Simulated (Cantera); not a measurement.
Input (Python, Cantera):

```python
import numpy as np
import cantera as ct

gas = ct.Solution("gri30.yaml")
gas.TPX = 1175, 500000, {'C2H4': 0.0032, 'O2': 0.02, 'N2': 1}
inlet = ct.Reservoir(gas, clone=True)

reactor = ct.IdealGasConstPressureReactor(gas, energy="off", clone=False)
exhaust = ct.Reservoir(gas, clone=True)
tau = [9.6, 3.8, 1.5, 0.58, 0.23, 0.089, 0.035, 0.014, 0.0053, 0.0021, 0.00082][0]
for a, b in ((inlet, reactor), (reactor, exhaust)):
    ct.MassFlowController(a, b, mdot=lambda t: reactor.mass / tau)
net = ct.ReactorNet([reactor])
show = ['C2H4', 'O2', 'CH3', 'NO', 'H2O']

rows = []
print(f"{'tau/s':>10s}{'T/K':>9s}" + "".join(f"{s:>11s}" for s in show))
for tau in [9.6, 3.8, 1.5, 0.58, 0.23, 0.089, 0.035, 0.014, 0.0053, 0.0021, 0.00082]:
    net.initial_time = 0.0
    net.advance(30 * tau)
    before = gas.X
    net.advance(40 * tau)
    drift = np.max(np.abs(gas.X - before) / (gas.X + 1e-9))
    rows.append([gas.T, *gas[show].X, drift])
    print(f"{tau:10.3e}{gas.T:9.1f}" + "".join(f"{x:11.3e}" for x in gas[show].X))
```

Output:

```
     tau/s      T/K       C2H4         O2        CH3         NO        H2O
 9.600e+00   1175.0  3.295e-06  1.021e-02  2.394e-08  5.602e-08  6.245e-03
 3.800e+00   1175.0  5.791e-06  1.025e-02  5.118e-08  6.073e-08  6.237e-03
 1.500e+00   1175.0  9.767e-06  1.032e-02  9.928e-08  5.517e-08  6.224e-03
 5.800e-01   1175.0  1.639e-05  1.044e-02  1.849e-07  4.007e-08  6.200e-03
 2.300e-01   1175.0  2.725e-05  1.064e-02  3.309e-07  2.429e-08  6.161e-03
 8.900e-02   1175.0  4.676e-05  1.095e-02  5.979e-07  1.278e-08  6.088e-03
 3.500e-02   1175.0  8.193e-05  1.140e-02  1.073e-06  6.574e-09  5.957e-03
 1.400e-02   1175.0  1.478e-04  1.203e-02  1.915e-06  3.707e-09  5.721e-03
 5.300e-03   1175.0  2.901e-04  1.297e-02  3.509e-06  2.285e-09  5.245e-03
 2.100e-03   1175.0  5.637e-04  1.417e-02  5.946e-06  1.459e-09  4.430e-03
 8.200e-04   1175.0  1.043e-03  1.566e-02  9.034e-06  8.532e-10  3.224e-03
```

Computed with Cantera and GRI-Mech 3.0 (53 species, 325 reactions). GRI-Mech 3.0 was tuned for natural gas; its chemistry of ethylene as a main component is partial and can be far from experiment.
